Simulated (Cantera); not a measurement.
What does this Cantera script print?

```python
import numpy as np
import cantera as ct

gas_names = """
    NO2 N CrO3 N2O O2
""".split()
cond_names = """
    CrN(s) Cr(cr) Cr(L)
""".split()


# ... load() reads the species with a 1 bar reference pressure and builds the phases ...
species = {s.name: s for s in load("nasa_gas.yaml", gas_names) + load("nasa_condensed.yaml", cond_names)}
# Each term lists the table entries of one substance; the one whose range holds T is used.
reactions = {
    '3 NO2(g) + 2 CrN = 5 N(g) + 2 CrO3(g)':
        [(-3, ['NO2']), (-2, ['CrN(s)']), (5, ['N']), (2, ['CrO3'])],
    '4 Cr + 2 N2O(g) = O2(g) + 4 CrN':
        [(-4, ['Cr(cr)', 'Cr(L)']), (-2, ['N2O']), (1, ['O2']), (4, ['CrN(s)'])],
}


def pick(names, T):
    return next(species[n] for n in names if species[n].thermo.min_temp <= T <= species[n].thermo.max_temp)


results = []
for label, terms in reactions.items():
    print(label)
    print("     T/K   dH/kJ  dS/(J/K)   dG/kJ   log10 K")
    for T in [300, 773, 973, 1173, 1373, 1573, 1773]:
        used = [(nu, pick(names, T)) for nu, names in terms]
        dH = sum(nu * s.thermo.h(T) for nu, s in used) / 1e6
        dS = sum(nu * s.thermo.s(T) for nu, s in used) / 1e3
        dG = dH - T * dS / 1e3
        logK = -dG * 1e6 / (ct.gas_constant * T * np.log(10))
        results.append((label, T, dH, dS, dG, logK, [s.name for _, s in used]))
        print(f"{T:8g} {dH:8.1f} {dS:8.1f} {dG:8.1f} {logK:8.2f}")
```

It prints:

```
3 NO2(g) + 2 CrN = 5 N(g) + 2 CrO3(g)
     T/K   dH/kJ  dS/(J/K)   dG/kJ   log10 K
     300   1909.6    504.0   1758.4  -306.17
     773   1913.9    512.7   1517.6  -102.55
     973   1914.0    512.8   1415.1   -75.96
    1173   1912.9    511.8   1312.6   -58.45
    1373   1910.9    510.3   1210.4   -46.05
    1573   1908.0    508.3   1108.5   -36.81
    1773   1904.2    506.0   1007.1   -29.67
4 Cr + 2 N2O(g) = O2(g) + 4 CrN
     T/K   dH/kJ  dS/(J/K)   dG/kJ   log10 K
     300   -632.3   -180.1   -578.2   100.68
     773   -617.2   -147.0   -503.6    34.03
     973   -614.2   -143.5   -474.6    25.48
    1173   -613.1   -142.5   -446.0    19.86
    1373   -614.4   -143.5   -417.4    15.88
    1573   -618.2   -146.0   -388.5    12.90
    1773   -624.7   -149.9   -358.9    10.57
```

Source: NASA polynomial tables (part measured, part estimated), evaluated in Cantera. Condensed species are held in their standard states even where they would react or evaporate.
